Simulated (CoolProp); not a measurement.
Properties of CF3OCH3 (HFE-143m) along the isobar 72 bar.

The numbers come from the reference Helmholtz-energy equation of state, Akasaka 2012 in CoolProp.

```json
[
 {"T (K)": "311.3", "phase": "liquid", "cp (kJ/(kg K))": "1.452", "cv (kJ/(kg K))": "?", "isothermal compressibility (1/MPa)": "0.004990", "expansivity (1/kK)": "2.807"},
 {"T (K)": "326.9", "phase": "liquid", "cp (kJ/(kg K))": "1.501", "cv (kJ/(kg K))": "1.020", "isothermal compressibility (1/MPa)": "0.006729", "expansivity (1/kK)": "3.207"},
 {"T (K)": "342.4", "phase": "liquid", "cp (kJ/(kg K))": "1.564", "cv (kJ/(kg K))": "1.040", "isothermal compressibility (1/MPa)": "?", "expansivity (1/kK)": "3.778"},
 {"T (K)": "357.9", "phase": "liquid", "cp (kJ/(kg K))": "?", "cv (kJ/(kg K))": "1.061", "isothermal compressibility (1/MPa)": "0.01428", "expansivity (1/kK)": "4.643"},
 {"T (K)": "373.4", "phase": "liquid", "cp (kJ/(kg K))": "1.770", "cv (kJ/(kg K))": "?", "isothermal compressibility (1/MPa)": "0.02355", "expansivity (1/kK)": "6.064"},
 {"T (K)": "389", "phase": "supercritical", "cp (kJ/(kg K))": "1.974", "cv (kJ/(kg K))": "1.108", "isothermal compressibility (1/MPa)": "0.04507", "expansivity (1/kK)": "8.722"},
 {"T (K)": "404.5", "phase": "supercritical", "cp (kJ/(kg K))": "2.309", "cv (kJ/(kg K))": "?", "isothermal compressibility (1/MPa)": "0.1041", "expansivity (1/kK)": "13.91"},
 {"T (K)": "420", "phase": "supercritical", "cp (kJ/(kg K))": "2.385", "cv (kJ/(kg K))": "?", "isothermal compressibility (1/MPa)": "?", "expansivity (1/kK)": "16.92"}
]
```

Fill in the missing entries.


- 311.3, cv (kJ/(kg K)): 0.9999
- 342.4, isothermal compressibility (1/MPa): 0.009492
- 357.9, cp (kJ/(kg K)): 1.648
- 373.4, cv (kJ/(kg K)): 1.083
- 404.5, cv (kJ/(kg K)): 1.132
- 420, cv (kJ/(kg K)): 1.150
- 420, isothermal compressibility (1/MPa): 0.1957
